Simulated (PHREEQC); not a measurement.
CaCl2 is added in steps, without added water, to 1 kg of water holding 0.062 mol/kgw Fe(NO3)3 and 0.00033 mol/kgw CdCl2, at 20 °C. Oxygen is held at 0.21 atm. No CO2 enters from the air. Only these solids could form: Goethite, Cd(OH)2.

Base run: PHREEQC, ion-association model, phreeqc.dat. Each further column changes one thing. The table gives pH.

```json
[
 {"CaCl2 added (mol)": "0", "base": "0.85", "Fe(NO3)3 from 0.062 to 0.093 mol/kgw": "0.71", "Fe(NO3)3 from 0.062 to 0.0682 mol/kgw": "0.82", "diluted 100-fold with water": "2.75", "no solid may form": "1.77"},
 {"CaCl2 added (mol)": "0.02312", "base": "0.87", "Fe(NO3)3 from 0.062 to 0.093 mol/kgw": "0.73", "Fe(NO3)3 from 0.062 to 0.0682 mol/kgw": "0.83", "diluted 100-fold with water": "2.81", "no solid may form": "1.83"},
 {"CaCl2 added (mol)": "0.06938", "base": "0.89", "Fe(NO3)3 from 0.062 to 0.093 mol/kgw": "0.76", "Fe(NO3)3 from 0.062 to 0.0682 mol/kgw": "0.86", "diluted 100-fold with water": "2.83", "no solid may form": "1.95"},
 {"CaCl2 added (mol)": "0.0925", "base": "0.91", "Fe(NO3)3 from 0.062 to 0.093 mol/kgw": "0.78", "Fe(NO3)3 from 0.062 to 0.0682 mol/kgw": "0.87", "diluted 100-fold with water": "2.83", "no solid may form": "2.00"},
 {"CaCl2 added (mol)": "0.1156", "base": "0.92", "Fe(NO3)3 from 0.062 to 0.093 mol/kgw": "0.79", "Fe(NO3)3 from 0.062 to 0.0682 mol/kgw": "0.89", "diluted 100-fold with water": "2.84", "no solid may form": "2.05"},
 {"CaCl2 added (mol)": "0.1619", "base": "0.94", "Fe(NO3)3 from 0.062 to 0.093 mol/kgw": "0.82", "Fe(NO3)3 from 0.062 to 0.0682 mol/kgw": "0.91", "diluted 100-fold with water": "2.85", "no solid may form": "2.14"},
 {"CaCl2 added (mol)": "0.185", "base": "0.95", "Fe(NO3)3 from 0.062 to 0.093 mol/kgw": "0.83", "Fe(NO3)3 from 0.062 to 0.0682 mol/kgw": "0.92", "diluted 100-fold with water": "2.85", "no solid may form": "2.19"},
 {"CaCl2 added (mol)": "0.2081", "base": "0.96", "Fe(NO3)3 from 0.062 to 0.093 mol/kgw": "0.84", "Fe(NO3)3 from 0.062 to 0.0682 mol/kgw": "0.93", "diluted 100-fold with water": "2.85", "no solid may form": "2.23"},
 {"CaCl2 added (mol)": "0.2544", "base": "0.97", "Fe(NO3)3 from 0.062 to 0.093 mol/kgw": "0.86", "Fe(NO3)3 from 0.062 to 0.0682 mol/kgw": "0.95", "diluted 100-fold with water": "2.85", "no solid may form": "2.31"},
 {"CaCl2 added (mol)": "0.2775", "base": "0.98", "Fe(NO3)3 from 0.062 to 0.093 mol/kgw": "0.87", "Fe(NO3)3 from 0.062 to 0.0682 mol/kgw": "0.96", "diluted 100-fold with water": "2.86", "no solid may form": "2.34"},
 {"CaCl2 added (mol)": "0.3006", "base": "0.99", "Fe(NO3)3 from 0.062 to 0.093 mol/kgw": "0.88", "Fe(NO3)3 from 0.062 to 0.0682 mol/kgw": "0.96", "diluted 100-fold with water": "2.86", "no solid may form": "2.38"},
 {"CaCl2 added (mol)": "0.3469", "base": "1.01", "Fe(NO3)3 from 0.062 to 0.093 mol/kgw": "0.90", "Fe(NO3)3 from 0.062 to 0.0682 mol/kgw": "0.98", "diluted 100-fold with water": "2.86", "no solid may form": "2.43"},
 {"CaCl2 added (mol)": "0.37", "base": "1.01", "Fe(NO3)3 from 0.062 to 0.093 mol/kgw": "0.91", "Fe(NO3)3 from 0.062 to 0.0682 mol/kgw": "0.99", "diluted 100-fold with water": "2.86", "no solid may form": "2.45"}
]
```

The ionic strength passes 0.7 mol/kgw, the rough limit of the ion-association models, in part of: base; Fe(NO3)3 from 0.062 to 0.093 mol/kgw; Fe(NO3)3 from 0.062 to 0.0682 mol/kgw; diluted 100-fold with water; no solid may form. In at least one series the solution becomes supersaturated in solids that the run did not let form, among them Goethite.
